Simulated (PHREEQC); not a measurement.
**Brine**

Make-up at 25 °C: 2.5 mol/kgw K2CO3, 0.22 mol/kgw KCl and 4.8 mol/kgw KBr. Closed to the air; pH follows from the charge balance.

Computed with PHREEQC (Pitzer model, pitzer.dat).

Question: Give the saturation index SI = log(IAP/K) of Kalicinite (KHCO3), Sylvite (KCl), before anything precipitates. Which could form?

Answer: Kalicinite -2.07; Sylvite -0.83. All of them are undersaturated. (pH 12.58.)

In brines, pH and single-ion activities rest on the MacInnes convention.

A positive SI says that a solid can form, not how fast.
